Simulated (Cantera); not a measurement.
Input (Python, Cantera) and output of one run.

```python
import numpy as np
import cantera as ct

gas_names = [...]  # 109 gases of nasa_gas.yaml made of C, Cl, H, Si
cond_names = """
    C(gr) C6H6(L) C7H8(L) C8H18(L),n-octa Si(cr) Si(L) SiC(b)
""".split()


# ... load() reads the species with a 1 bar reference pressure and builds the phases ...
atoms = {
    '(CH3)2SiCl2': {'C': 2, 'H': 6, 'Si': 1, 'CL': 2},
    'C2H2': {'C': 2, 'H': 2},
    'H2': {'H': 2},
}
top_T = {'C(gr)': 4500, 'SiC(b)': 3050}  # K; cautious upper limits of use, not melting points


# ... equilibrate(T, P, feed) seeds the gas with the atoms and calls Mixture.equilibrate('TP', solver="vcs", rtol=1e-11, max_steps=5000) ...
results = []
feed = {'(CH3)2SiCl2': 1, 'C2H2': 1.3, 'H2': 520}  # mol
for P in [100, 200, 400, 790, 1600, 3200, 6300, 13000, 25000, 50000, 100000]:
    for T in [1225, 1325, 1425, 1525, 1625, 1725, 1825, 1925, 2025, 2125, 2225, 2325, 2425, 2525]:
        mix = equilibrate(T, P, feed)
        results.append((T, P, feed, dict(zip(mix.species_names, mix.species_moles))))

for T, P, feed, n in results:
    print(f"{T:7g} {P:10.4g}  " + (" + ".join(c for c in cond_names if n.get(c, 0) > 1e-12) or "gas only"))
```

It prints:

```
   1225        100  C(gr) + SiC(b)
   1325        100  C(gr) + SiC(b)
   1425        100  C(gr) + SiC(b)
   1525        100  C(gr) + SiC(b)
   1625        100  C(gr) + SiC(b)
   1725        100  C(gr) + SiC(b)
   1825        100  C(gr) + SiC(b)
   1925        100  C(gr) + SiC(b)
   2025        100  C(gr)
   2125        100  C(gr)
   2225        100  C(gr)
   2325        100  gas only
   2425        100  gas only
   2525        100  gas only
   1225        200  C(gr) + SiC(b)
   1325        200  C(gr) + SiC(b)
   1425        200  C(gr) + SiC(b)
   1525        200  C(gr) + SiC(b)
   1625        200  C(gr) + SiC(b)
   1725        200  C(gr) + SiC(b)
   1825        200  C(gr) + SiC(b)
   1925        200  C(gr) + SiC(b)
   2025        200  C(gr)
   2125        200  C(gr)
   2225        200  C(gr)
   2325        200  gas only
   2425        200  gas only
   2525        200  gas only
   1225        400  C(gr) + SiC(b)
   1325        400  C(gr) + SiC(b)
   1425        400  C(gr) + SiC(b)
   1525        400  C(gr) + SiC(b)
   1625        400  C(gr) + SiC(b)
   1725        400  C(gr) + SiC(b)
   1825        400  C(gr) + SiC(b)
   1925        400  C(gr) + SiC(b)
   2025        400  C(gr) + SiC(b)
   2125        400  C(gr)
   2225        400  C(gr)
   2325        400  gas only
   2425        400  gas only
   2525        400  gas only
   1225        790  C(gr) + SiC(b)
   1325        790  C(gr) + SiC(b)
   1425        790  C(gr) + SiC(b)
   1525        790  C(gr) + SiC(b)
   1625        790  C(gr) + SiC(b)
   1725        790  C(gr) + SiC(b)
   1825        790  C(gr) + SiC(b)
   1925        790  C(gr) + SiC(b)
   2025        790  C(gr) + SiC(b)
   2125        790  C(gr)
   2225        790  C(gr)
   2325        790  gas only
   2425        790  gas only
   2525        790  gas only
   1225       1600  C(gr) + SiC(b)
   1325       1600  C(gr) + SiC(b)
   1425       1600  C(gr) + SiC(b)
   1525       1600  C(gr) + SiC(b)
   1625       1600  C(gr) + SiC(b)
   1725       1600  C(gr) + SiC(b)
   1825       1600  C(gr) + SiC(b)
   1925       1600  C(gr) + SiC(b)
   2025       1600  C(gr) + SiC(b)
   2125       1600  C(gr) + SiC(b)
   2225       1600  C(gr)
   2325       1600  gas only
   2425       1600  gas only
   2525       1600  gas only
   1225       3200  C(gr) + SiC(b)
   1325       3200  C(gr) + SiC(b)
   1425       3200  C(gr) + SiC(b)
   1525       3200  C(gr) + SiC(b)
   1625       3200  C(gr) + SiC(b)
   1725       3200  C(gr) + SiC(b)
   1825       3200  C(gr) + SiC(b)
   1925       3200  C(gr) + SiC(b)
   2025       3200  C(gr) + SiC(b)
   2125       3200  C(gr) + SiC(b)
   2225       3200  C(gr)
   2325       3200  gas only
   2425       3200  gas only
   2525       3200  gas only
   1225       6300  C(gr) + SiC(b)
   1325       6300  C(gr) + SiC(b)
   1425       6300  C(gr) + SiC(b)
   1525       6300  C(gr) + SiC(b)
   1625       6300  C(gr) + SiC(b)
   1725       6300  C(gr) + SiC(b)
   1825       6300  C(gr) + SiC(b)
   1925       6300  C(gr) + SiC(b)
   2025       6300  C(gr) + SiC(b)
   2125       6300  C(gr) + SiC(b)
   2225       6300  C(gr) + SiC(b)
   2325       6300  gas only
   2425       6300  gas only
   2525       6300  gas only
   1225    1.3e+04  C(gr) + SiC(b)
   1325    1.3e+04  C(gr) + SiC(b)
   1425    1.3e+04  C(gr) + SiC(b)
   1525    1.3e+04  C(gr) + SiC(b)
   1625    1.3e+04  C(gr) + SiC(b)
   1725    1.3e+04  C(gr) + SiC(b)
   1825    1.3e+04  C(gr) + SiC(b)
   1925    1.3e+04  C(gr) + SiC(b)
   2025    1.3e+04  C(gr) + SiC(b)
   2125    1.3e+04  C(gr) + SiC(b)
   2225    1.3e+04  C(gr) + SiC(b)
   2325    1.3e+04  gas only
   2425    1.3e+04  gas only
   2525    1.3e+04  gas only
   1225    2.5e+04  C(gr) + SiC(b)
   1325    2.5e+04  C(gr) + SiC(b)
   1425    2.5e+04  C(gr) + SiC(b)
   1525    2.5e+04  C(gr) + SiC(b)
   1625    2.5e+04  C(gr) + SiC(b)
   1725    2.5e+04  C(gr) + SiC(b)
   1825    2.5e+04  C(gr) + SiC(b)
   1925    2.5e+04  C(gr) + SiC(b)
   2025    2.5e+04  C(gr) + SiC(b)
   2125    2.5e+04  C(gr) + SiC(b)
   2225    2.5e+04  C(gr) + SiC(b)
   2325    2.5e+04  SiC(b)
   2425    2.5e+04  gas only
   2525    2.5e+04  gas only
   1225      5e+04  C(gr) + SiC(b)
   1325      5e+04  C(gr) + SiC(b)
   1425      5e+04  C(gr) + SiC(b)
   1525      5e+04  C(gr) + SiC(b)
   1625      5e+04  C(gr) + SiC(b)
   1725      5e+04  C(gr) + SiC(b)
   1825      5e+04  C(gr) + SiC(b)
   1925      5e+04  C(gr) + SiC(b)
   2025      5e+04  C(gr) + SiC(b)
   2125      5e+04  C(gr) + SiC(b)
   2225      5e+04  C(gr) + SiC(b)
   2325      5e+04  SiC(b)
   2425      5e+04  gas only
   2525      5e+04  gas only
   1225      1e+05  SiC(b)
   1325      1e+05  C(gr) + SiC(b)
   1425      1e+05  C(gr) + SiC(b)
   1525      1e+05  C(gr) + SiC(b)
   1625      1e+05  C(gr) + SiC(b)
   1725      1e+05  C(gr) + SiC(b)
   1825      1e+05  C(gr) + SiC(b)
   1925      1e+05  C(gr) + SiC(b)
   2025      1e+05  C(gr) + SiC(b)
   2125      1e+05  C(gr) + SiC(b)
   2225      1e+05  C(gr) + SiC(b)
   2325      1e+05  SiC(b)
   2425      1e+05  SiC(b)
   2525      1e+05  gas only
```

Equilibrium computed with Cantera from the NASA thermochemical tables; the gas is ideal and each condensed phase is pure. The feed counts by its element totals alone. The tables' values for SiCl3 are old estimates.
